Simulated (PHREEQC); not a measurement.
Part of a PHREEQC output (ion-association model, phreeqc.dat) (species under 1e-09 mol/kgw left out):

```
Initial solution 1.

-----------------------------Solution composition------------------------------

	Elements           Molality       Moles

	Cl                1.494e-01   1.494e-01
	Li                8.000e-02   8.000e-02
	Mg                7.000e-04   7.000e-04
	Mn(2)             3.400e-02   3.400e-02

----------------------------Description of solution----------------------------

                                       pH  =   5.418      Charge balance
                                       pe  =   4.000
    Specific Conductance (µS/cm,  85°C)  = 34181
                        Density (g/cm³)  =   0.97436
                               Volume (L)  =   1.03426
                        Activity of water  =   0.996
                 Ionic strength (mol/kgw)  =   1.738e-01
                       Mass of water (kg)  =   1.000e+00
                 Total alkalinity (eq/kg)  =   2.261e-15
                       Temperature (°C)  =  85.00
                  Electrical balance (eq)  =   1.586e-13
 Percent error, 100*(Cat-|An|)/(Cat+|An|)  =   0.00
                               Iterations  =   6
                                  Total H  = 1.110124e+02
                                  Total O  = 5.550622e+01

----------------------------Distribution of species----------------------------

                                               Log       Log       Log    mole V
   Species          Molality    Activity  Molality  Activity     Gamma  cm³/mol

   H+              4.877e-06   3.820e-06    -5.312    -5.418    -0.106      0.00
   OH-             1.210e-07   8.346e-08    -6.917    -7.079    -0.161     -4.07
   H2O             5.551e+01   9.956e-01     1.744    -0.002     0.000     18.60
Cl            1.494e-01
   Cl-             1.441e-01   1.006e-01    -0.841    -0.997    -0.156     17.73
   MnCl+           4.934e-03   3.565e-03    -2.307    -2.448    -0.141      0.85
   MnCl2           1.504e-04   1.565e-04    -3.823    -3.805     0.017     46.29
   MnCl3-          6.002e-06   4.336e-06    -5.222    -5.363    -0.141     40.97
Li            8.000e-02
   Li+             8.000e-02   5.926e-02    -1.097    -1.227    -0.130     -2.10
Mg            7.000e-04
   Mg+2            7.000e-04   2.176e-04    -3.155    -3.662    -0.507    -22.97
   MgOH+           2.501e-08   1.873e-08    -7.602    -7.728    -0.126     (0)
Mn(2)         3.400e-02
   Mn+2            2.890e-02   8.700e-03    -1.539    -2.060    -0.521    -18.52
   MnCl+           4.934e-03   3.565e-03    -2.307    -2.448    -0.141      0.85
   MnCl2           1.504e-04   1.565e-04    -3.823    -3.805     0.017     46.29
   MnCl3-          6.002e-06   4.336e-06    -5.222    -5.363    -0.141     40.97
   MnOH+           4.731e-06   3.418e-06    -5.325    -5.466    -0.141     (0)

------------------------------Saturation indices-------------------------------

  Phase               SI** log IAP   log K(358 K,   1 atm)

  H2(g)           -19.08    -22.20   -3.12  H2
  H2O(g)           -0.25     -0.00    0.25  H2O
  Hausmannite      -3.52     45.15   48.67  Mn3O4
  Manganite        -7.15     18.19   25.34  MnOOH
  O2(g)           -28.75    -31.86   -3.11  O2
  Pyrochroite      -6.43      8.77   15.20  Mn(OH)2
  Pyrolusite       -5.78     27.61   33.38  MnO2:H2O

**For a gas, SI = log10(fugacity). Fugacity = pressure * phi / 1 atm.
  For ideal gases, phi = 1.
```

### Question
What share of the Cl does its main species hold, and what mean charge does dissolved Cl carry?

### Answer
Cl- holds 96 % of the Cl; over all its species the charge per Cl is -0.93.

Precipitation was switched off in this run. Away from 25 °C the constants follow the database's enthalpies or fits; those with neither stay at their 25 °C values. Rows of some solids may be left out of the saturation table. The pe isn't typed and stays at its default of 4, so the indices of metals, sulfur and redox gases mean little. Solids whose constants lack an enthalpy keep their 25 °C log K in the table.
